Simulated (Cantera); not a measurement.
Cantera run, input and output.

```python
import numpy as np
import cantera as ct

gas = ct.Solution("gri30.yaml")
gas.TPX = 650, 13332, {'C2H4': 1, 'O2': 4.05, 'N2': 15.2, 'CO2': 3.7}
flame = ct.FreeFlame(gas, width=0.16)
flame.set_refine_criteria(ratio=3, slope=0.08, curve=0.16)
flame.transport_model = "mixture-averaged"
flame.solve(loglevel=0, auto=True)
flame.transport_model = "multicomponent"
flame.soret_enabled = False
flame.solve(loglevel=0, refine_grid=True)
z, T = flame.grid, flame.T
thick = (T[-1] - T[0]) / np.gradient(T, z).max()
show = ['C2H4', 'O2', 'CO2', 'H2O2', 'CH2CO', 'CH3']
print(f"laminar burning velocity  {flame.velocity[0] * 100:.3f} cm/s")
print(f"burnt temperature         {T[-1]:.1f} K")
print(f"thermal thickness         {thick * 1e3:.4f} mm")
print(f"grid points               {len(z)}")
z0 = z[flame.heat_release_rate.argmax()]
print(f"{'z/mm':>9s}{'T/K':>9s}{'u/(m/s)':>9s}" + "".join(f"{s:>11s}" for s in show))
rows = []
for k in (-3, -2, -1.5, -1, -0.5, -0.25, 0, 0.25, 0.5, 1, 2, 4, 8):
    zz = z0 + k * thick
    rows.append([k * thick, np.interp(zz, z, T), np.interp(zz, z, flame.velocity),
                 *(np.interp(zz, z, flame.X[gas.species_index(s)]) for s in show)])
    print(f"{rows[-1][0] * 1e3:9.3f}{rows[-1][1]:9.1f}{rows[-1][2]:9.3f}" + "".join(f"{x:11.3e}" for x in rows[-1][3:]))
```

It prints:

```
laminar burning velocity  171.029 cm/s
burnt temperature         1988.2 K
thermal thickness         2.5453 mm
grid points               164
     z/mm      T/K  u/(m/s)       C2H4         O2        CO2       H2O2      CH2CO        CH3
   -7.636    650.0    1.711  4.175e-02  1.691e-01  1.545e-01  1.211e-08  9.137e-10  3.159e-09
   -5.091    650.2    1.712  4.173e-02  1.690e-01  1.544e-01  1.924e-07  2.489e-08  4.361e-08
   -3.818    650.8    1.714  4.169e-02  1.688e-01  1.543e-01  9.498e-07  1.681e-07  1.900e-07
   -2.545    658.2    1.737  4.145e-02  1.678e-01  1.540e-01  8.473e-06  3.431e-06  1.458e-06
   -1.273    796.3    2.120  3.621e-02  1.545e-01  1.534e-01  6.342e-05  2.248e-04  8.302e-05
   -0.636   1072.0    2.888  2.293e-02  1.283e-01  1.549e-01  6.393e-05  1.175e-03  3.630e-04
    0.000   1377.9    3.756  6.461e-03  9.573e-02  1.606e-01  8.930e-06  1.474e-03  4.174e-04
    0.636   1520.5    4.163  4.917e-04  7.601e-02  1.684e-01  2.595e-07  3.691e-04  7.299e-05
    1.273   1549.9    4.241  1.413e-05  6.836e-02  1.752e-01  1.716e-07  2.949e-05  3.742e-06
    2.545   1573.0    4.292  8.881e-09  6.322e-02  1.843e-01  1.642e-07  7.977e-08  1.121e-08
    5.091   1605.0    4.364  3.349e-13  6.024e-02  1.919e-01  1.441e-07  1.218e-11  3.621e-12
   10.181   1648.5    4.467 -1.745e-18  5.846e-02  1.964e-01  1.134e-07  2.816e-16  1.866e-16
   20.362   1705.5    4.602 -2.651e-17  5.665e-02  2.010e-01  8.009e-08 -6.110e-17 -1.476e-17
```

Detailed kinetics in Cantera: GRI-Mech 3.0 (53 species, 325 reactions). GRI-Mech 3.0 was tuned for natural gas; its chemistry of ethylene as a main component is partial and can be far from experiment. Burning velocities carry a grid error of a few per cent, more on coarse grids.
